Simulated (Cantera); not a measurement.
# Reactions in the system H-N-O-V

Cantera with NASA thermochemical tables; ideal gases at 1 bar, condensed phases pure. Values are per mole of reaction as written; species without (g) are pure solids or liquids, kept so even where they would boil at 1 bar. VN: taken at fixed stoichiometry.

6 NO(g) + 3 V2O5 ⇌ 7 O3(g) + 6 VN

| T (K) | ΔH° (kJ) | ΔS° (J/K) | ΔG° (kJ) | log10 K | condensed phases |
|---|---|---|---|---|---|
| 300 | 3793.8 | 240.1 | 3721.8 | -648.00 | V2O5(s), VN(s) |
| 948 | 3566.0 | -29.3 | 3593.8 | -198.01 | V2O5(l), VN(s) |
| 998 | 3562.7 | -32.6 | 3595.3 | -188.17 | V2O5(l), VN(s) |
| 1048 | 3559.6 | -35.7 | 3597.0 | -179.28 | V2O5(l), VN(s) |
| 1098 | 3556.6 | -38.5 | 3598.9 | -171.20 | V2O5(l), VN(s) |
| 1148 | 3553.6 | -41.2 | 3600.9 | -163.84 | V2O5(l), VN(s) |
| 1198 | 3550.8 | -43.6 | 3603.0 | -157.09 | V2O5(l), VN(s) |

2 NH3(g) + V2O5 ⇌ 2 VN + 4 OH(g) + H2O(g)

```
T (K)  ΔH° (kJ)  ΔS° (J/K)  ΔG° (kJ)  log10 K  condensed phases
-----  --------  ---------  --------  -------  ----------------
300      1123.8      482.4     979.1  -170.47    V2O5(s), VN(s)
948      1055.3      412.3     664.4   -36.61    V2O5(l), VN(s)
998      1053.7      410.7     643.8   -33.70    V2O5(l), VN(s)
1048     1052.1      409.1     623.3   -31.07    V2O5(l), VN(s)
1098     1050.5      407.7     602.9   -28.68    V2O5(l), VN(s)
1148     1049.0      406.3     582.5   -26.51    V2O5(l), VN(s)
1198     1047.5      405.1     562.3   -24.52    V2O5(l), VN(s)
```
